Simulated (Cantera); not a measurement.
## Equilibrium for thermal oxidation and active oxidation of silicon: Si + O2 + N2 + N2O

Input: 1 mol Si, 0.039 mol O2, 470 mol N2, a varied amount of N2O, held at 10000 Pa.

Method: chemical equilibrium by Gibbs-energy minimisation in Cantera with the NASA 1993 tables (ideal gas, pure condensed phases). Candidate condensed phases: Si, SiO2, Si2N2O, Si3N4; 16 gas species. Mutual solubility and eutectic melting of coexisting phases are not modelled. The tables hold silica as quartz up to 1696 K and as liquid above; real silica turns to tridymite and cristobalite and melts near 1996 K. Kinetics and transport are ignored.

Question: Map the stable condensed phases over T = 1425, 1500, 1575, 1650, 1725, 1800, 1875, 1950, 2025, 2100 K and n(N2O) in mol = 0.17, 0.23, 0.32, 0.43, 0.58, 0.79, 1.1, 1.5, 2, 2.7, 3.7.

Answer: 
```
T in K \ n(N2O) in mol
         0.17 0.23 0.32 0.43 0.58 0.79  1.1  1.5    2  2.7  3.7
   2100     A    A    A    A    A    A    B    B    B    B    B
   2025     C    C    C    C    A    A    B    B    B    B    B
   1950     D    D    D    D    D    A    B    B    B    B    B
   1875     D    D    D    D    D    D    B    B    B    B    B
   1800     D    D    D    D    D    E    B    B    B    B    B
   1725     F    F    F    F    E    E    B    B    B    B    B
   1650     F    F    F    F    E    E    B    B    B    B    B
   1575     F    F    F    E    G    G    G    G    B    B    B
   1500     F    F    F    E    G    G    G    G    B    B    B
   1425     F    F    F    G    G    G    G    G    B    B    B
```
A: gas only; B: SiO2; C: Si; D: Si3N4; E: Si2N2O; F: Si2N2O + Si3N4; G: SiO2 + Si2N2O.
